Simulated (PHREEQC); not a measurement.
Part of a PHREEQC output (ion-association model, wateq4f.dat) (species under 1e-09 mol/kgw left out):

```
Initial solution 1.

-----------------------------Solution composition------------------------------

	Elements           Molality       Moles

	I                 1.300e-02   1.300e-02
	K                 1.300e-02   1.300e-02
	Mg                9.700e-05   9.700e-05
	S(6)              9.700e-05   9.700e-05

----------------------------Description of solution----------------------------

                                       pH  =   6.992      Charge balance
                                       pe  =   4.000
                        Activity of water  =   1.000
                 Ionic strength (mol/kgw)  =   1.337e-02
                       Mass of water (kg)  =   1.000e+00
                 Total alkalinity (eq/kg)  =  -2.448e-19
                       Temperature (°C)  =  25.00
                  Electrical balance (eq)  =   5.231e-18
 Percent error, 100*(Cat-|An|)/(Cat+|An|)  =   0.00
                               Iterations  =   4
                                  Total H  = 1.110124e+02
                                  Total O  = 5.550660e+01

----------------------------Distribution of species----------------------------

                                               Log       Log       Log    mole V
   Species          Molality    Activity  Molality  Activity     Gamma  cm³/mol

   H+              1.126e-07   1.018e-07    -6.948    -6.992    -0.044      0.00
   OH-             1.108e-07   9.830e-08    -6.955    -7.007    -0.052     (0)
   H2O             5.551e+01   9.996e-01     1.744    -0.000     0.000     18.07
I             1.300e-02
   I-              1.300e-02   1.156e-02    -1.886    -1.937    -0.051     (0)
K             1.300e-02
   K+              1.299e-02   1.153e-02    -1.886    -1.938    -0.052     (0)
   KSO4-           5.219e-06   4.663e-06    -5.282    -5.331    -0.049     (0)
Mg            9.700e-05
   Mg+2            9.617e-05   6.174e-05    -4.017    -4.209    -0.192     (0)
   MgSO4           8.302e-07   8.328e-07    -6.081    -6.079     0.001     (0)
   MgOH+           2.454e-09   2.201e-09    -8.610    -8.657    -0.047     (0)
S(6)          9.700e-05
   SO4-2           9.095e-05   5.754e-05    -4.041    -4.240    -0.199     (0)
   KSO4-           5.219e-06   4.663e-06    -5.282    -5.331    -0.049     (0)
   MgSO4           8.302e-07   8.328e-07    -6.081    -6.079     0.001     (0)

------------------------------Saturation indices-------------------------------

  Phase               SI** log IAP   log K(298 K,   1 atm)

  Brucite          -7.07      9.77   16.84  Mg(OH)2
  Epsomite         -6.31     -8.45   -2.14  MgSO4:7H2O
  H2(g)           -21.98    -25.13   -3.15  H2
  H2O(g)           -1.51     -0.00    1.51  H2O
  O2(g)           -39.22    -42.11   -2.89  O2

**For a gas, SI = log10(fugacity). Fugacity = pressure * phi / 1 atm.
  For ideal gases, phi = 1.
```

Q: What share of the S does its main species hold, and what mean charge does dissolved S carry?

A: SO4-2 holds 94 % of the S; over all its species the charge per S is -1.93.

This is a speciation only: nothing precipitates in the calculation. Rows of some solids may be left out of the saturation table. The pe isn't typed and stays at its default of 4, so the indices of metals, sulfur and redox gases mean little.
